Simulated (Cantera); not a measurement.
A Cantera script and what it prints.

```python
import numpy as np
import cantera as ct

gas_names = """
    C CCL CCLF3 CCL2 CCL2F2 CCL3 CCL3F CCL4 CF CF2 CF3 CF4 CH CHCL CHCLF2 CHCL2F CHCL3 CHF3 CH2 CH2CLF
    CH2CL2 CH2F2 CH3 CH3CL CH3F CH4 C2 C2CL2 C2CL4 C2CL6 C2F2 C2F4 C2H C2HCL C2HF C2H2,acetylene
    C2H2,vinylidene C2H3,vinyl C2H4 C2H5 C2H6 C3 C3H3,propargyl C3H4,allene C3H4,propyne C3H4,cyclo-
    C3H5,allyl C3H6,propylene C3H6,cyclo- C3H7,n-propyl C3H7,i-propyl C3H8 C4 C4H2 C4H4,1,3-cyclo-
    C4H6,butadiene C4H6,2-butyne C4H6,cyclo- C4H8,1-butene C4H8,cis2-buten C4H8,tr2-butene
    C4H8,isobutene C4H8,cyclo- C4H9,n-butyl C4H9,i-butyl C4H9,s-butyl C4H9,t-butyl C4H10,isobutane
    C4H10,n-butane C5 C5H6,1,3cyclo- C5H8,cyclo- C5H10,1-pentene C5H10,cyclo- C5H11,pentyl
    C5H11,t-pentyl C5H12,n-pentane C5H12,i-pentane CH3C(CH3)2CH3 C6H2 C6H5,phenyl C6H6 C6H10,cyclo-
    C6H12,1-hexene C6H12,cyclo- C6H13,n-hexyl C7H7,benzyl C7H8 C7H14,1-heptene C7H15,n-heptyl
    C7H16,n-heptane C8H8,styrene C8H10,ethylbenz C8H16,1-octene C8H17,n-octyl C8H18,isooctane
    C8H18,n-octane C9H19,n-nonyl C10H8,naphthale C10H21,n-decyl C12H9,o-bipheny C12H10,bipheny CL CLF
    CLF3 CL2 F F2 H HCL HF H2 H2F2 H3F3 H4F4 H5F5 H6F6 H7F7
""".split()
cond_names = """
    C(gr) C6H6(L) C7H8(L) C8H18(L),n-octa
""".split()


def load(file, names, dense=False):
    # The tables refer to 1 bar. Condensed volumes are neglected.
    table = {s.name: s for s in ct.Species.list_from_file(file)}
    out = []
    for n in names:
        d = dict(table[n].input_data)
        d["thermo"] = dict(d["thermo"], **{"reference-pressure": 1e5})
        if dense:
            d["equation-of-state"] = {"model": "constant-volume", "density": "1e6 g/cm^3"}
        out.append(ct.Species.from_dict(d))
    return out


gas = ct.Solution(thermo="ideal-gas", species=load("nasa_gas.yaml", gas_names))
cond = {s.name: ct.Solution(thermo="fixed-stoichiometry", species=[s], name=s.name)
        for s in load("nasa_condensed.yaml", cond_names, dense=True)}
atoms = {
    'CHF3': {'C': 1, 'H': 1, 'F': 3},
    'HCl': {'H': 1, 'CL': 1},
    'H2': {'H': 2},
}
top_T = {'C(gr)': 4500}  # K; cautious upper limits of use, not melting points


def equilibrate(T, P, feed):
    n = {}
    for name, mol in feed.items():
        for a, k in atoms[name].items():
            n[a] = n.get(a, 0.0) + k * mol
    gas.TPX = T, P, n
    mass = sum(n.values()) * gas.mean_molecular_weight
    gas.equilibrate("TP")
    valid = [c for c in cond.values() if c.min_temp <= T <= top_T.get(c.name, c.max_temp)]
    mix = ct.Mixture([(gas, mass / gas.mean_molecular_weight)] + [(c, 0.0) for c in valid])
    mix.T, mix.P = T, P
    mix.equilibrate("TP", solver="vcs", rtol=1e-11, max_steps=5000)
    return mix


results = []
feed = {'CHF3': 1, 'HCl': 0.016, 'H2': 1.6}  # mol
P = 38  # Pa
for T in [1423, 1623, 1823, 2023, 2223, 2423, 2623, 2823, 3023, 3223]:
    mix = equilibrate(T, P, feed)
    results.append((T, P, feed, dict(zip(mix.species_names, mix.species_moles))))
    x = sorted(zip(gas.X, gas.species_names), reverse=True)
    print(f"T = {T:g} K  P = {P:g} Pa  gas = {mix.phase_moles(0):.4g} mol")
    print("   x: " + "  ".join(f"{s} {v:.3e}" for v, s in x if v > 0.001))
    print("   condensed (mol): " + ("  ".join(f"{mix.phase(i).name} {mix.phase_moles(i):.4g}"
          for i in range(1, mix.n_phases) if mix.phase_moles(i) > 1e-12) or "none"))
```

Result:

```
T = 1423 K  P = 38 Pa  gas = 3.616 mol
   x: HF 8.296e-01  H2 1.658e-01  HCL 4.421e-03
   condensed (mol): C(gr) 1
T = 1623 K  P = 38 Pa  gas = 3.619 mol
   x: HF 8.290e-01  H2 1.651e-01  HCL 4.391e-03  H 1.441e-03
   condensed (mol): C(gr) 1
T = 1823 K  P = 38 Pa  gas = 3.633 mol
   x: HF 8.259e-01  H2 1.608e-01  H 8.912e-03  HCL 4.226e-03
   condensed (mol): C(gr) 0.9998
T = 2023 K  P = 38 Pa  gas = 3.686 mol
   x: HF 8.139e-01  H2 1.445e-01  H 3.704e-02  HCL 3.647e-03
   condensed (mol): C(gr) 0.999
T = 2223 K  P = 38 Pa  gas = 3.824 mol
   x: HF 7.837e-01  H 1.063e-01  H2 1.047e-01  HCL 2.408e-03  CL 1.775e-03
   condensed (mol): C(gr) 0.9974
T = 2423 K  P = 38 Pa  gas = 4.047 mol
   x: HF 7.361e-01  H 2.036e-01  H2 5.010e-02  F 5.083e-03  CL 2.938e-03  HCL 1.016e-03
   condensed (mol): C(gr) 0.99
T = 2623 K  P = 38 Pa  gas = 4.348 mol
   x: HF 6.572e-01  H 2.780e-01  F 3.129e-02  H2 1.656e-02  C3 8.082e-03  CL 3.391e-03  C 2.193e-03  CF 1.464e-03
   condensed (mol): C(gr) 0.8644
T = 2823 K  P = 38 Pa  gas = 5.245 mol
   x: HF 4.467e-01  H 3.444e-01  F 1.181e-01  C3 4.989e-02  C 1.710e-02  CF 7.090e-03  C2 6.369e-03  H2 5.735e-03  CL 2.979e-03
   condensed (mol): none
T = 3023 K  P = 38 Pa  gas = 6.36 mol
   x: H 4.381e-01  F 2.437e-01  HF 2.192e-01  C 4.875e-02  C3 2.666e-02  C2 9.247e-03  CF 8.696e-03  H2 2.542e-03  CL 2.494e-03
   condensed (mol): none
T = 3223 K  P = 38 Pa  gas = 7.471 mol
   x: H 4.881e-01  F 3.219e-01  C 9.290e-02  HF 7.409e-02  C2 7.418e-03  C3 6.764e-03  CF 5.532e-03  CL 2.135e-03  H2 1.013e-03
   condensed (mol): none
```

These are equilibrium values from Cantera (NASA tables, ideal gas, pure condensed phases), not measurements of a reactor.
